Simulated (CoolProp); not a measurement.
The fluid at 272.32 K and 0.124 MPa is compressed adiabatically to 0.454 MPa with isentropic efficiency 1. The same conditions are run with several fluids, on thermodynamics alone (safety and materials aside).

Computed with CoolProp (reference Helmholtz-energy equation of state of each fluid (R152A: Outcalt 1996; carbonyl sulfide: Lemmon 2006; R404A: Lemmon 2003; dry air: Lemmon 2000; R1123: Akasaka 2020)). Blends and air are pseudo-pure fits.

Task: Rank R152A, carbonyl sulfide, R404A, dry air, R1123 by work (kJ/kg), highest first.

Result: dry air (123), carbonyl sulfide (54.7), R152A (46.0), R1123 (37.8), R404A (30.9)

| fluid | final temperature (K) | final density (kg/m³) |
|---|---|---|
| R152A | 323.4 | 12.1 |
| carbonyl sulfide | 353.6 | 9.57 |
| R404A | 312.9 | 18.2 |
| dry air | 394.4 | 4.01 |
| R1123 | 320.6 | 14.6 |
